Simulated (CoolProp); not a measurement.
The fluid at 302.48 K and 1.08 MPa is throttled through a valve to 0.128 MPa with no heat exchange. The same conditions are run with several fluids, on thermodynamics alone (safety and materials aside).

Computed with CoolProp (reference Helmholtz-energy equation of state of each fluid (CH2F2 (R32): Tillner-Roth 1997; ethylene: Smukala 2000; ethane: Bücker 2006; CHF3 (R23): Penoncello 2003; R410A: Lemmon 2003)). Blends and air are pseudo-pure fits.

Problem. Rank CH2F2 (R32), ethylene, ethane, CHF3 (R23), R410A by temperature change (K), highest first.

Solution. ethylene (-9.9), ethane (-10.8), CHF3 (R23) (-12.5), R410A (-20.9), CH2F2 (R32) (-26.1)

| fluid | final density (kg/m³) |
|---|---|
| CH2F2 (R32) | 2.96 |
| ethylene | 1.49 |
| ethane | 1.60 |
| CHF3 (R23) | 3.76 |
| R410A | 4.05 |
